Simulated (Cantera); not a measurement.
An isothermal, constant-pressure homogeneous reactor starts with C2H6 : O2 : N2 = 0.0034 : 0.0096 : 1 (molar parts), at 1150 K and 0.720 atm. Integrator tolerance rtol = 1e-08.

Model: GRI-Mech 3.0 (53 species, 325 reactions), integrated in Cantera.

### Question
What does this change do: 0.011 parts H2 added?

### Answer
```csv
quantity,before,after
x(C2H6) at 10.0 s,<1e-12 (gas-phase equilibrium <1e-12),1.08e-7 (gas-phase equilibrium <1e-12)
x(O2) at 10.0 s,3.74e-12 (gas-phase equilibrium <1e-12),7.43e-6 (gas-phase equilibrium <1e-12)
x(H2O2) at 10.0 s,<1e-12 (gas-phase equilibrium <1e-12),7.98e-12 (gas-phase equilibrium <1e-12)
x(CO2) at 10.0 s,0.00471 (gas-phase equilibrium 0.00474),0.000932 (gas-phase equilibrium 0.00272)
x(O) at 10.0 s,1.89e-12 (gas-phase equilibrium <1e-12),1.64e-11 (gas-phase equilibrium <1e-12)
x(CH3) at 10.0 s,<1e-12 (gas-phase equilibrium <1e-12),6.15e-8 (gas-phase equilibrium <1e-12)
```

### Question
What does this change do: pressure from 0.720 atm to 10.9 atm?

### Answer
```tsv
quantity	before	after
x(C2H6) at 10.0 s	<1e-12 (gas-phase equilibrium <1e-12)	6.63e-10 (gas-phase equilibrium <1e-12)
x(O2) at 10.0 s	3.74e-12 (gas-phase equilibrium <1e-12)	2.18e-7 (gas-phase equilibrium <1e-12)
x(H2O2) at 10.0 s	<1e-12 (gas-phase equilibrium <1e-12)	<1e-12 (gas-phase equilibrium <1e-12)
x(CO2) at 10.0 s	0.00471 (gas-phase equilibrium 0.00474)	0.00315 (gas-phase equilibrium 0.00474)
x(O) at 10.0 s	1.89e-12 (gas-phase equilibrium <1e-12)	<1e-12 (gas-phase equilibrium <1e-12)
x(CH3) at 10.0 s	<1e-12 (gas-phase equilibrium <1e-12)	5.10e-10 (gas-phase equilibrium <1e-12)
```
